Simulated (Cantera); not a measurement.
Standard-state values (1 bar) from the NASA 1993 polynomials, evaluated with Cantera. Values are per mole of reaction as written; species without (g) are pure solids or liquids, kept so even where they would boil at 1 bar.

6 HgO + 2 NH3(g) = 6 Hg(g) + 2 N(g) + 3 H2O2(g)

| T (K) | ΔH° (kJ) | ΔS° (J/K) | ΔG° (kJ) | log10 K |
|---|---|---|---|---|
| 548 | 1525.2 | 1214.8 | 859.5 | -81.92 |
| 648 | … | … | … | … |
| 748 | … | … | … | … |
| 848 | … | … | … | … |
| 948 | … | … | … | … |

Complete the blanks.


- 648, ΔH° (kJ): 1516.4
- 648, ΔS° (J/K): 1200.0
- 648, ΔG° (kJ): 738.7
- 648, log10 K: -59.55
- 748, ΔH° (kJ): 1506.5
- 748, ΔS° (J/K): 1186.0
- 748, ΔG° (kJ): 619.4
- 748, log10 K: -43.26
- 848, ΔH° (kJ): 1496.0
- 848, ΔS° (J/K): 1172.7
- 848, ΔG° (kJ): 501.5
- 848, log10 K: -30.89
- 948, ΔH° (kJ): 1484.9
- 948, ΔS° (J/K): 1160.4
- 948, ΔG° (kJ): 384.9
- 948, log10 K: -21.21
